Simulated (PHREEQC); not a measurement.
PHREEQC input (ion-association model, phreeqc.dat):

```
SOLUTION 1
  temp 25
  units mmol/kgw
  pH 7 charge
  S(-2) 37
END
```

Output (species under 1e-12 mol/kgw left out):

```
Initial solution 1.

-----------------------------Solution composition------------------------------

	Elements           Molality       Moles

	S(-2)             3.700e-02   3.700e-02

----------------------------Description of solution----------------------------

                                       pH  =   4.187      Charge balance
                                       pe  =   4.000
    Specific Conductance (µS/cm,  25°C)  = 27
                        Density (g/cm³)  =   0.99693
                               Volume (L)  =   1.00434
                        Activity of water  =   0.999
                 Ionic strength (mol/kgw)  =   6.561e-05
                       Mass of water (kg)  =   1.000e+00
                 Total alkalinity (eq/kg)  =  -2.125e-17
                       Temperature (°C)  =  25.00
                  Electrical balance (eq)  =   2.125e-17
 Percent error, 100*(Cat-|An|)/(Cat+|An|)  =   0.00
                               Iterations  =   9
                                  Total H  = 1.110864e+02
                                  Total O  = 5.550622e+01

----------------------------Distribution of species----------------------------

                                               Log       Log       Log    mole V
   Species          Molality    Activity  Molality  Activity     Gamma  cm³/mol

   H+              6.561e-05   6.500e-05    -4.183    -4.187    -0.004      0.00
   OH-             1.571e-10   1.556e-10    -9.804    -9.808    -0.004     -4.13
   H2O             5.551e+01   9.994e-01     1.744    -0.000     0.000     18.07
S(-2)         3.700e-02
   H2S             3.693e-02   3.693e-02    -1.433    -1.433     0.000     37.16
   HS-             6.561e-05   6.499e-05    -4.183    -4.187    -0.004     20.58

------------------------------Saturation indices-------------------------------

  Phase               SI** log IAP   log K(298 K,   1 atm)

  H2(g)           -16.42    -19.52   -3.10  H2
  H2O(g)           -1.50     -0.00    1.50  H2O
  H2S(g)           -0.38     -8.37   -7.99  H2S
  O2(g)           -50.44    -53.33   -2.89  O2
  Sulfur           10.06     14.94    4.88  S

**For a gas, SI = log10(fugacity). Fugacity = pressure * phi / 1 atm.
  For ideal gases, phi = 1.
```

Precipitation was switched off in this run. Species that the database lacks are ignored. Rows of some solids may be left out of the saturation table. The pe isn't typed and stays at its default of 4, so the indices of metals, sulfur and redox gases mean little.
